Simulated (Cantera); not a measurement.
A perfectly stirred reactor is fed with C2H6 : O2 : N2 = 1 : 5.74 : 21.6 (molar parts), equivalence ratio 0.61, at 7500 Torr; it is adiabatic with a 650 K inlet, and is followed from long to short residence time, starting on the burning branch (τ in s: 0.23, 0.077, 0.026, 0.009, 0.0031, 0.0011, 0.00036, 0.00012, 4.2e-05).

Cantera simulation using GRI-Mech 3.0 (53 species, 325 reactions); the numbers are that mechanism's predictions, not measurements.

Question: What does this change do: O2 5.74 to 3.5 parts?

Answer: 
| quantity | before | after |
|---|---|---|
| blow-out, bracketed by the residence times tried | burning at 42.0 µs, the shortest tried | burning at 0.120 ms, out at 42.0 µs |
| x(C2H6) at τ = 0.230 s | 6.34e-8 | 6.34e-8 |
| x(O2) at τ = 0.230 s | 0.0771 | 0.00126 |
| x(H2O2) at τ = 0.230 s | 1.66e-7 | 3.73e-8 |
| x(CH2O) at τ = 0.230 s | 4.04e-8 | 1.72e-7 |
| x(N2O) at τ = 0.230 s | 7.84e-7 | 1.63e-7 |
| x(C2H6) at τ = 3.10 ms | 3.18e-6 | 2.93e-6 |
| x(O2) at τ = 3.10 ms | 0.0777 | 0.00394 |
| x(H2O2) at τ = 3.10 ms | 2.98e-7 | 1.95e-7 |
| x(CH2O) at τ = 3.10 ms | 1.58e-6 | 2.92e-6 |
| x(N2O) at τ = 3.10 ms | 1.80e-6 | 5.18e-7 |

Question: What does this change do: 0.63 parts H2 added?

Answer: 
```
quantity                                                                          before                                   after
------------------------------------------------  --------------------------------------  --------------------------------------
blow-out, bracketed by the residence times tried  burning at 42.0 µs, the shortest tried  burning at 42.0 µs, the shortest tried
x(C2H6) at τ = 0.230 s                                                           6.34e-8                                 3.10e-8
x(O2) at τ = 0.230 s                                                              0.0771                                  0.0647
x(H2O2) at τ = 0.230 s                                                           1.66e-7                                 2.51e-7
x(CH2O) at τ = 0.230 s                                                           4.04e-8                                 2.55e-8
x(N2O) at τ = 0.230 s                                                            7.84e-7                                 9.19e-7
x(C2H6) at τ = 3.10 ms                                                           3.18e-6                                 1.84e-6
x(O2) at τ = 3.10 ms                                                              0.0777                                  0.0659
x(H2O2) at τ = 3.10 ms                                                           2.98e-7                                 3.36e-7
x(CH2O) at τ = 3.10 ms                                                           1.58e-6                                 1.28e-6
x(N2O) at τ = 3.10 ms                                                            1.80e-6                                 1.46e-6
```
